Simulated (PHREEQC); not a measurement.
## Cooling-tower water: an equilibrium model

Model water analysis in mmol/kgw, 20 °C, pH 6.56, pe 10.3: Na 3.1; K 0.967; Ca 2.4; Mg 4.03; Cl 4.32; S(6) 4.98; Alkalinity (meq/kgw) 2.95; Si 0.107; Cu(2) 0.156; N(5) 0.202; Zn 0.00607; O(0) (counted as O atoms) 0.52; Ba 0.02.

Valence states are taken as typed.

Computed with PHREEQC (ion-association model, wateq4f.dat).

Each row changes one thing in this solution. This is a speciation only: nothing precipitates in the calculation.

| case | ionic strength (mol/kgw) | SO4-2 (mol/kgw) | Mg+2 (mol/kgw) | HCO3- (mol/kgw) | Ca+2 (mol/kgw) | CO2 (mol/kgw) | SI of Quartz (SiO2) | SI of Cu(OH)2 (Cu(OH)2) |
|---|---|---|---|---|---|---|---|---|
| as made | 0.0235 | 0.00370 | 0.00319 | 0.00269 | 0.00193 | 0.00154 | +0.09 | -0.28 |
| all concentrations times 2 at the same typed pH | 0.0441 | ___ | 0.00592 | 0.00523 | 0.00361 | 0.00288 | +0.39 | ___ |
| S(6) from 4.98 to 9.96 mmol/kgw | 0.0303 | 0.00787 | 0.00272 | 0.00272 | 0.00167 | 0.00154 | +0.09 | -0.32 |
| pH from 6.56 to 6.26 at the same alkalinity | 0.0235 | 0.00369 | 0.00319 | 0.00273 | 0.00193 | 0.00313 | +0.09 | -0.78 |

Fill in the missing entries.


- all concentrations times 2 at the same typed pH, SO4-2 (mol/kgw): 0.00674
- all concentrations times 2 at the same typed pH, SI of Cu(OH)2 (Cu(OH)2): -0.18

Species that the database lacks are ignored. Some of these states are supersaturated (in Barite, Malachite, for instance). The database's zinc carbonate complexes are estimates, stronger than later reviews accept.
